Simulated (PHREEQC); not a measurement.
Dissolve 0.0029 mol/kgw NaH2PO4, 0.0019 mol/kgw Na2CO3 and 0.0021 mol/kgw KCl at 25 °C. Closed to the air; pH follows from the charge balance.

Computed with PHREEQC (ion-association model, wateq4f.dat).

Each row changes one thing in this solution. No solid was allowed to form.

```csv
case,pH,ionic strength (mol/kgw),HCO3- (mol/kgw),CO2 (mol/kgw),NaHCO3 (mol/kgw),CO3-2 (mol/kgw),SI of Nahcolite (NaHCO3),SI of Halite (NaCl)
as made,7.43,0.0108,0.00176,0.000132,5.35e-6,3.04e-6,-4.47,-6.53
temperature from 25 to 75 °C,7.33,0.0108,0.00173,0.000154,5.16e-6,3.86e-6,-4.88,-6.63
NaH2PO4 replaced by Na2SiF6 at the same molality,4.14,0.0135,1.30e-5,0.00189,5.55e-8,1.18e-11,-6.46,-6.38
Na2CO3 from 0.0019 to 0.00095 mol/kgw,6.90,0.00802,0.000753,0.000195,1.68e-6,3.66e-7,-4.97,-6.66
Na2CO3 from 0.0019 to 0.019 mol/kgw,10.61,0.0540,0.00348,1.58e-7,4.84e-5,0.0118,-3.51,-5.87
```

Species that the database lacks are ignored. Some of these states are supersaturated (in Quartz (slow to form), Chalcedony (slow to form), for instance). Constants without temperature data keep their 25 °C values here. SiF6-2 is the database's only silicon fluoride.
